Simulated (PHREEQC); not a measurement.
Synthetic water in mmol/kgw, 25 °C, pH 8.1, pe -0.7: Na 8.42; K 0.0382; Ca 0.367; Mg 0.663; Cl 0.759; S(6) 1.47; Alkalinity (meq/kgw) 6.85; Ba 0.02; B 0.00113; Fe(2) 0.0152; Br 0.00158; N(-3) 0.083.

Cl is adjusted to close the charge balance.
Valence states are taken as typed.

The numbers come from PHREEQC with the ion-association model, phreeqc.dat.

```
Property                      Result
--------------------  --------------
ionic strength        0.0126 mol/kgw
specific conductance      1000 µS/cm
```

```json
[
 {"species": "Na+", "molality": "0.00835", "activity": "0.00747", "log γ": "-0.049"},
 {"species": "HCO3-", "molality": "0.00660", "activity": "0.00591", "log γ": "-0.048"},
 {"species": "SO4-2", "molality": "0.00133", "activity": "0.000850", "log γ": "-0.194"},
 {"species": "Cl-", "molality": "0.000880", "activity": "0.000784", "log γ": "-0.050"},
 {"species": "Mg+2", "molality": "0.000552", "activity": "0.000358", "log γ": "-0.188"},
 {"species": "Ca+2", "molality": "0.000309", "activity": "0.000199", "log γ": "-0.191"},
 {"species": "CO2", "molality": "0.000105", "activity": "0.000106", "log γ": "0.001"},
 {"species": "NH4+", "molality": "7.73e-5", "activity": "6.85e-5", "log γ": "-0.052"},
 {"species": "MgSO4", "molality": "7.12e-5", "activity": "7.14e-5", "log γ": "0.001"},
 {"species": "CO3-2", "molality": "5.41e-5", "activity": "3.49e-5", "log γ": "-0.191"},
 {"species": "K+", "molality": "3.80e-5", "activity": "3.38e-5", "log γ": "-0.050"},
 {"species": "NaSO4-", "molality": "3.55e-5", "activity": "3.18e-5", "log γ": "-0.048"}
]
```

Precipitation was switched off in this run. The solution is supersaturated, for example in Barite, Siderite, so a real one may precipitate; this is no full list.
